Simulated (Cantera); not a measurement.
Predominance diagram of Ti at 675 K against the partial pressures of O2 and N2 (log10, bar). Source: NASA polynomial tables (part measured, part estimated), evaluated in Cantera. Candidates: Ti(α), TiN(s), TiO(s), TiO2(rutile), Ti2O3(s), Ti3O5(s), Ti4O7(s). Only these pure phases compete in this equilibrium. TiN, TiO: taken at fixed stoichiometry. Not in the tables: Magnéli phases beyond Ti4O7, Ti2N.

Which phase is stable at these pairs, and which metal-bearing vapour leads over it? (-19, -4.9); (-14, -24.5); (-9, -9.8); (-19, -2.5); (-29, -19.6); (-54, -14.7); (-54, 0)


```csv
log p(O2),log p(N2),phase,chief vapour,log p (bar)
-19,-4.9,TiO2(rutile),TiO2,-38.7
-14,-24.5,TiO2(rutile),TiO2,-38.7
-9,-9.8,TiO2(rutile),TiO2,-38.7
-19,-2.5,TiO2(rutile),TiO2,-38.7
-29,-19.6,TiO2(rutile),TiO2,-38.7
-54,-14.7,TiN(s),TiO,-39.9
-54,0,TiN(s),TiO,-47.2
```
